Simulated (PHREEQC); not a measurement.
Solution (25 °C): 0.038 mol NaHCO3, 0.01 mol K2HPO4 and 0.00011 mol KCl per kg of water. Closed to the air; pH follows from the charge balance.

Equilibrium calculation in PHREEQC: ion-association model, phreeqc.dat.

The ionic strength comes out as 0.0668 mol/kgw. What activity coefficients do CO3-2, NaHPO4-, NaCO3-, Na+, PO4-3 get?

CO3-2 0.44, NaHPO4- 0.81, NaCO3- 0.80, Na+ 0.81, PO4-3 0.13.

No solid was allowed to form.
